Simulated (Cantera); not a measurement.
Input: 1 mol Si, 3.3 mol HBr, 0.14 mol N2, at 1575 K and 29.0 mbar.

Method: chemical equilibrium by Gibbs-energy minimisation in Cantera with the NASA 1993 tables (ideal gas, pure condensed phases). Candidate condensed phases: Br2, Si, Si3N4; 28 gas species. The tables' values for SiBr3, SiBr are old estimates; treat these amounts as uncertain. Kinetics and transport are ignored.

Base state: HBr 0.346, H2 0.309, SiBr2 0.275, N2 0.0409, Br 0.0116, SiBr3 0.0106, SiBr4 0.00601, SiHBr3 0.000453 (mole fractions); condensed: gas only.

Problem. What changes in the equilibrium state with this change: 0.28 mol H2O added?

Solution. 
```
species               before    after
-------------------  -------  -------
HBr                    0.346    0.518
H2                     0.309    0.273
SiBr2                  0.275    0.154
N2                    0.0409  0.00117
SiO                        0   0.0160
Br                    0.0116   0.0186
SiBr3                 0.0106  0.00948
SiBr                 8.67e-5  3.04e-5
Br2                  2.05e-5  5.23e-5
SiH2Br2              1.64e-5  8.12e-6
SiBr4                0.00601  0.00860
SiO2(β-quartz), mol        0   0.0431
Si2N2O(s), mol             0    0.136
```
Mutual solubility and eutectic melting of coexisting phases are not modelled. The tables hold silica as quartz up to 1696 K and as liquid above; real silica turns to tridymite and cristobalite and melts near 1996 K. Further candidate phases: H2O, SiO2, Si2N2O.

Problem. What changes in the equilibrium state with this change: pressure from 29.0 mbar to 1.33 mbar?

Solution. 
```json
[
 {"species": "HBr", "before": "0.346", "after": "0.317"},
 {"species": "H2", "before": "0.309", "after": "0.309"},
 {"species": "SiBr2", "before": "0.275", "after": "0.281"},
 {"species": "Br", "before": "0.0116", "after": "0.0497"},
 {"species": "SiBr3", "before": "0.0106", "after": "0.00212"},
 {"species": "N2", "before": "0.0409", "after": "0.0397"},
 {"species": "Si", "before": "5.39e-7", "after": "1.42e-5"},
 {"species": "SiBr4", "before": "0.00601", "after": "0.000237"}
]
```
